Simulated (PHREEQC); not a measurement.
Spent oxide etchant: speciation

Consider water at 25 °C with 9.1 mmol/kgw NH4HF2, 0.28 mmol/kgw H2SiF6 and 0.033 mmol/kgw H3PO4. It is in equilibrium with CO2 at log p = -2 (atm). Otherwise closed; pH follows from the charge balance.

All values are PHREEQC results (ion-association model, phreeqc.dat), not measurements.

Precipitation was switched off in this run.

Q: Predict the pH.

A: pH 3.15.

Q: In which forms is F present?

A: F- 45 %, HF 43 %, SiF6-2 8.5 %, HF2- 3.0 % of the F.

Complexes and solids missing from the database can't appear. SiF6-2 is the database's only silicon fluoride.
